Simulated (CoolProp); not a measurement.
The fluid at 293.15 K and 0.313 MPa flows at 23 m/s in a round tube of 4.6 mm bore and 0.25 µm roughness, fully developed (64/Re and Nu = 3.66 if laminar; Colebrook and Gnielinski if turbulent). The same conditions are run with several fluids, on thermodynamics alone (safety and materials aside).

Model: reference Helmholtz-energy equation of state of each fluid (R1234yf: Lemmon 2022; nitrogen: Span 2000; C2F6 (R116): Lemmon 2006; R410A: Lemmon 2003), in CoolProp. Blends and air are pseudo-pure fits.

**Question.** Rank R1234yf, nitrogen, C2F6 (R116), R410A by Reynolds number, highest first.

**Answer.** C2F6 (R116) (140000), R1234yf (137000), R410A (81100), nitrogen (21600)

```csv
fluid,Darcy friction factor,pressure drop (Pa/m),heat-transfer coefficient (W/(m² K)),mass flow (kg/h)
R1234yf,0.0172,15700,773,21.8
nitrogen,0.0255,5280,306,4.95
C2F6 (R116),0.0171,18100,782,25.3
R410A,0.0191,10700,489,13.4
```

Transport values come from each fluid's own correlations; those of R1234yf, C2F6 (R116) are estimates that may be off by 10 % or more.
